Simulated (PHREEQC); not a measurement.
0.016 mol of Pyrite (FeS2) reacts with 1 kg of water holding 0.0019 mol/kgw HCl at 25 °C by the database's rate law, with log area -0.3 (m² per mol), exponents 0.67, 0.5 (O2) and -0.11 (H+). Oxygen alone is held at its pressure in air (log pO2 = -0.68). CO2 from the air is kept out. The run lets Fe(OH)3(a) precipitate or redissolve, and no other solid.

Computed with PHREEQC (ion-association model, phreeqc.dat).

| time (s) | pH | dissolved Fe (mol/kgw) | dissolved S (mol/kgw) |
|---|---|---|---|
| 5000 | 2.74 | 8.44e-9 | 1.69e-8 |
| 7920 | 2.74 | 1.34e-8 | 2.67e-8 |
| 12600 | 2.74 | 2.13e-8 | 4.25e-8 |
| 19900 | 2.74 | 3.36e-8 | 6.71e-8 |
| 31500 | 2.74 | 5.31e-8 | 1.06e-7 |
| 50000 | 2.74 | 8.44e-8 | 1.69e-7 |
| 79200 | 2.74 | 1.34e-7 | 2.67e-7 |
| 126000 | 2.74 | 2.13e-7 | 4.25e-7 |
| 199000 | 2.74 | 3.36e-7 | 6.71e-7 |
| 315000 | 2.74 | 5.31e-7 | 1.06e-6 |
| 500000 | 2.74 | 8.43e-7 | 1.69e-6 |
| 792000 | 2.74 | 1.34e-6 | 2.67e-6 |
| 1260000 | 2.74 | 2.13e-6 | 4.25e-6 |
| 1990000 | 2.74 | 3.36e-6 | 6.71e-6 |
| 3150000 | 2.74 | 5.31e-6 | 1.06e-5 |
| 5000000 | 2.74 | 8.43e-6 | 1.69e-5 |

Species that the database lacks are ignored.
